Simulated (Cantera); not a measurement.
Cantera run, input and output.

```python
import numpy as np
import cantera as ct

gas = ct.Solution("gri30.yaml")
gas.TPX = 550, 360000, {'CH4': 1, 'C2H6': 1.1, 'O2': 3.9, 'N2': 14.7}
flame = ct.FreeFlame(gas, width=0.016)
flame.set_refine_criteria(ratio=3, slope=0.08, curve=0.16)
flame.transport_model = "mixture-averaged"
flame.solve(loglevel=0, auto=True)
z, T = flame.grid, flame.T
thick = (T[-1] - T[0]) / np.gradient(T, z).max()
show = ['CH4', 'C2H6', 'O2', 'H2O2', 'O', 'CH2CO']
print(f"laminar burning velocity  {flame.velocity[0] * 100:.3f} cm/s")
print(f"burnt temperature         {T[-1]:.1f} K")
print(f"thermal thickness         {thick * 1e3:.4f} mm")
print(f"grid points               {len(z)}")
z0 = z[flame.heat_release_rate.argmax()]
print(f"{'z/mm':>9s}{'T/K':>9s}{'u/(m/s)':>9s}" + "".join(f"{s:>11s}" for s in show))
rows = []
for k in (-3, -2, -1.5, -1, -0.5, -0.25, 0, 0.25, 0.5, 1, 2, 4, 8):
    zz = z0 + k * thick
    rows.append([k * thick, np.interp(zz, z, T), np.interp(zz, z, flame.velocity),
                 *(np.interp(zz, z, flame.X[gas.species_index(s)]) for s in show)])
    print(f"{rows[-1][0] * 1e3:9.3f}{rows[-1][1]:9.1f}{rows[-1][2]:9.3f}" + "".join(f"{x:11.3e}" for x in rows[-1][3:]))
```

Result:

```
laminar burning velocity  38.497 cm/s
burnt temperature         2115.2 K
thermal thickness         0.2112 mm
grid points               141
     z/mm      T/K  u/(m/s)        CH4       C2H6         O2       H2O2          O      CH2CO
   -0.634    550.5    0.387  4.810e-02  5.295e-02  1.876e-01  1.813e-07  6.681e-19  2.842e-08
   -0.422    555.3    0.392  4.764e-02  5.260e-02  1.861e-01  2.217e-06  1.377e-16  6.352e-07
   -0.317    573.2    0.408  4.682e-02  5.203e-02  1.834e-01  1.036e-05  6.685e-15  4.843e-06
   -0.211    673.9    0.487  4.377e-02  4.931e-02  1.723e-01  6.111e-05  5.972e-12  5.744e-05
   -0.106   1086.7    0.813  3.312e-02  3.214e-02  1.259e-01  2.230e-04  3.118e-07  5.798e-04
   -0.053   1457.8    1.118  2.322e-02  1.199e-02  8.017e-02  5.729e-05  1.290e-05  1.360e-03
    0.000   1799.4    1.405  1.183e-02  9.505e-04  3.597e-02  2.812e-06  6.084e-05  1.149e-03
    0.053   1984.3    1.558  4.797e-03  4.670e-05  1.287e-02  7.896e-07  5.388e-05  2.961e-04
    0.106   2059.1    1.617  2.439e-03  8.539e-06  4.598e-03  2.515e-07  2.685e-05  8.933e-05
    0.211   2103.5    1.650  1.320e-03  1.355e-06  8.265e-04  3.832e-08  6.178e-06  2.770e-05
    0.422   2118.7    1.662  9.182e-04  2.695e-07  7.618e-05  3.531e-09  1.270e-06  1.055e-05
    0.845   2120.7    1.665  6.717e-04  8.872e-08  3.274e-06  7.367e-10  6.312e-07  5.347e-06
    1.690   2118.9    1.666  4.139e-04  3.097e-08  5.560e-07  5.797e-10  5.688e-07  2.724e-06
```

Model: GRI-Mech 3.0 (53 species, 325 reactions), integrated in Cantera. Burning velocities carry a grid error of a few per cent, more on coarse grids.
